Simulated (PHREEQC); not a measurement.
Solution (20 °C): 4.1 mmol/kgw BaCl2, 0.017 mmol/kgw Na2SO4 and 0.019 mmol/kgw MgSO4. Closed to the air; pH follows from the charge balance.

Model: ion-association model, wateq4f.dat, run in PHREEQC.

Question: The ionic strength comes out as 0.0124 mol/kgw. What activity coefficients do Ba+2, Mg+2, SO4-2, Cl-, Na+ get?

Answer: Ba+2 0.65, Mg+2 0.65, SO4-2 0.64, Cl- 0.89, Na+ 0.90.

No solid was allowed to form. Saturation is exceeded, for instance for Barite; the values hold only as long as no solid forms.
